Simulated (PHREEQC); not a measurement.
A made-up water analysis in mmol/kgw, 87 °C, pH 3.28, pe 12.1: Na 5.36; K 0.396; Ca 0.4; Mg 0.686; Cl 2.62; S(6) 3.24; N(5) 0.0439; Ba 0.00292; Cu(2) 0.131.

Valence states are taken as typed.

Model: ion-association model, phreeqc.dat, run in PHREEQC.

| quantity | before | after |
|---|---|---|
| ionic strength (mol/kgw) | 0.0110 | 0.0402 |
| SO4-2 (mol/kgw) | 0.00235 | 0.00874 |
| HSO4- (mol/kgw) | 0.000421 | 0.00123 |
| Mg+2 (mol/kgw) | 0.000381 | 0.00106 |
| Ca+2 (mol/kgw) | 0.000323 | 0.00109 |
| MgSO4 (mol/kgw) | 0.000305 | 0.00168 |
| SI of Barite (BaSO4) | +0.75 | +1.52 |
| SI of Gypsum (CaSO4:2H2O) | -1.76 | -0.93 |

### Question
What was changed between the two runs?
A. N(5) from 0.0439 to 0.132 mmol/kgw
B. all concentrations times 4 at the same typed pH
C. Na from 5.36 to 16.1 mmol/kgw

### Answer
B, all concentrations times 4 at the same typed pH

No solid was allowed to form. Some of these states are supersaturated (in Barite, for instance). Away from 25 °C the constants follow the database's enthalpies or fits; those with neither stay at their 25 °C values.
